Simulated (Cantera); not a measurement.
An isothermal, constant-pressure homogeneous reactor starts with CH4 : CO2 = 1 : 1.5 (molar parts), at 1625 K and 100000 Pa. Integrator tolerance rtol = 1e-08.

Detailed kinetics in Cantera: GRI-Mech 3.0 (53 species, 325 reactions).

### Question
What does this change do: temperature 1625 to 2000 K?

### Answer
```tsv
quantity	before	after
x(CH4) at 2.00 s	0.0155 (gas-phase equilibrium 3.66e-7)	1.26e-8 (gas-phase equilibrium 1.43e-8)
x(CO2) at 2.00 s	0.0732 (gas-phase equilibrium 0.0348)	0.0270 (gas-phase equilibrium 0.0270)
x(H2O2) at 2.00 s	<1e-12 (gas-phase equilibrium <1e-12)	1.06e-11 (gas-phase equilibrium 1.06e-11)
x(C2H4) at 2.00 s	0.000941 (gas-phase equilibrium 1.47e-12)	<1e-12 (gas-phase equilibrium <1e-12)
x(CH2O) at 2.00 s	3.83e-7 (gas-phase equilibrium 8.19e-8)	7.73e-8 (gas-phase equilibrium 7.73e-8)
x(CH2CO) at 2.00 s	1.34e-5 (gas-phase equilibrium 2.46e-11)	7.04e-12 (gas-phase equilibrium 7.96e-12)
x(C2H6) at 2.00 s	3.24e-6 (gas-phase equilibrium <1e-12)	<1e-12 (gas-phase equilibrium <1e-12)
```

### Question
What does this change do: temperature 1625 to 1325 K?

### Answer
| quantity | before | after |
|---|---|---|
| x(CH4) at 2.00 s | 0.0155 (gas-phase equilibrium 3.66e-7) | 0.377 (gas-phase equilibrium 2.03e-5) |
| x(CO2) at 2.00 s | 0.0732 (gas-phase equilibrium 0.0348) | 0.589 (gas-phase equilibrium 0.0465) |
| x(H2O2) at 2.00 s | <1e-12 (gas-phase equilibrium <1e-12) | <1e-12 (gas-phase equilibrium <1e-12) |
| x(C2H4) at 2.00 s | 0.000941 (gas-phase equilibrium 1.47e-12) | 0.00253 (gas-phase equilibrium 1.13e-10) |
| x(CH2O) at 2.00 s | 3.83e-7 (gas-phase equilibrium 8.19e-8) | 4.83e-7 (gas-phase equilibrium 8.98e-8) |
| x(CH2CO) at 2.00 s | 1.34e-5 (gas-phase equilibrium 2.46e-11) | 9.20e-8 (gas-phase equilibrium 1.05e-10) |
| x(C2H6) at 2.00 s | 3.24e-6 (gas-phase equilibrium <1e-12) | 0.000418 (gas-phase equilibrium 1.69e-12) |
